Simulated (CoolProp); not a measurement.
A single-stage vapour-compression cycle with the fluid: evaporating at 306.15 K (dew point), condensing at 370.15 K (bubble point), superheat 8 K, subcooling 0 K, compressor efficiency 0.6, no pressure losses. The same conditions are run with several fluids, on thermodynamics alone (safety and materials aside).

Values from CoolProp's reference Helmholtz-energy equation of state of each fluid (R114: Platzer 1990; n-perfluoropentane: Gao 2022; diethyl ether: Thol 2014; dimethyl ether: Wu 2011; cyclohexane: Zhou 2014; c-C4F8 (RC318): Platzer 1990). The equations of Platzer and Polt are older, rougher fits.

```json
[
 {"fluid": "R114", "cooling COP": "1.72", "pressure ratio": "4.86", "discharge temperature (K)": "377.9", "refrigerating effect (kJ/kg)": "61.9", "volumetric capacity (kJ/m³)": "1200"},
 {"fluid": "n-perfluoropentane", "cooling COP": "1.05", "pressure ratio": "6.21", "discharge temperature (K)": "370.1", "refrigerating effect (kJ/kg)": "23.6", "volumetric capacity (kJ/m³)": "319"},
 {"fluid": "diethyl ether", "cooling COP": "2.02", "pressure ratio": "6.35", "discharge temperature (K)": "381.7", "refrigerating effect (kJ/kg)": "214", "volumetric capacity (kJ/m³)": "607"},
 {"fluid": "dimethyl ether", "cooling COP": "1.85", "pressure ratio": "4.21", "discharge temperature (K)": "408.8", "refrigerating effect (kJ/kg)": "224", "volumetric capacity (kJ/m³)": "3330"},
 {"fluid": "cyclohexane", "cooling COP": "2.26", "pressure ratio": "8.73", "discharge temperature (K)": "393.0", "refrigerating effect (kJ/kg)": "267", "volumetric capacity (kJ/m³)": "160"},
 {"fluid": "c-C4F8 (RC318)", "cooling COP": "1.000", "pressure ratio": "4.82", "discharge temperature (K)": "370.2", "refrigerating effect (kJ/kg)": "26.8", "volumetric capacity (kJ/m³)": "923"}
]
```

The compression ends wet for: n-perfluoropentane; c-C4F8 (RC318).
